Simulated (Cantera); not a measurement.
What does this Cantera script print?

```python
import numpy as np
import cantera as ct

gas = ct.Solution("gri30.yaml")
gas.TP = 300, 180000
flame = ct.CounterflowDiffusionFlame(gas, width=0.02)
flame.fuel_inlet.X, flame.fuel_inlet.T = {'C2H4': 1}, 475
flame.oxidizer_inlet.X, flame.oxidizer_inlet.T = {'O2': 0.19, 'N2': 0.81}, 450
flame.set_refine_criteria(ratio=3, slope=0.12, curve=0.24, prune=0.03)
show = ['OH', 'H', 'NO', 'CO', 'C2H2']

rows = []
print(f"{'mdot':>8s}{'a_max':>10s}{'a_mean':>10s}{'Tmax/K':>9s}" + "".join(f"{s:>11s}" for s in show) + "   (peak mole fractions)")
for i, mdot in enumerate([0.45, 0.66, 0.97, 1.4, 2.1, 3.1, 4.5, 6.6]):  # kg/m2/s on the oxidiser side
    flame.oxidizer_inlet.mdot, flame.fuel_inlet.mdot = mdot, 1.1 * mdot
    flame.solve(loglevel=0, auto=(i == 0))
    if flame.T.max() < max(475, 450) + 100:
        print(f"{mdot:8.3g}  no burning solution found from the previous one")
        break
    dT = np.abs(np.gradient(flame.T, flame.grid))
    rows.append([flame.strain_rate("max"), flame.strain_rate("mean"), flame.T.max(),
                 *(flame.X[gas.species_index(s)].max() for s in show), max(dT[0], dT[-1]) / dT.max()])
    print(f"{mdot:8.3g}{rows[-1][0]:10.1f}{rows[-1][1]:10.1f}{rows[-1][2]:9.1f}" + "".join(f"{x:11.3e}" for x in rows[-1][3:-1]))
```

Result:

```
    mdot     a_max    a_mean   Tmax/K         OH          H         NO         CO       C2H2   (peak mole fractions)
    0.45     209.6      35.6   2171.5  6.394e-03  3.159e-03  3.634e-04  7.697e-02  7.785e-02
    0.66     299.3      52.2   2155.5  6.504e-03  3.447e-03  3.499e-04  7.610e-02  7.683e-02
    0.97     428.8      76.8   2137.3  6.558e-03  3.738e-03  3.328e-04  7.541e-02  7.575e-02
     1.4     604.5     110.8   2119.9  6.595e-03  4.042e-03  3.138e-04  7.500e-02  7.477e-02
     2.1     882.6     166.2   2098.1  6.576e-03  4.378e-03  2.874e-04  7.474e-02  7.338e-02
     3.1    1266.6     245.3   2073.7  6.467e-03  4.680e-03  2.560e-04  7.471e-02  7.161e-02
     4.5    1784.8     356.1   2046.3  6.267e-03  4.934e-03  2.204e-04  7.513e-02  6.960e-02
     6.6    2529.7     522.3   2013.7  5.949e-03  5.134e-03  1.794e-04  7.626e-02  6.673e-02
```

Cantera simulation using GRI-Mech 3.0 (53 species, 325 reactions); the numbers are that mechanism's predictions, not measurements. GRI-Mech 3.0 was tuned for natural gas; its chemistry of ethylene as a main component is partial and can be far from experiment. GRI-Mech 3.0 has no aromatics or soot, which form on the fuel side of real flames. The maximum strain rate includes the flame's own expansion and is several times the mean.
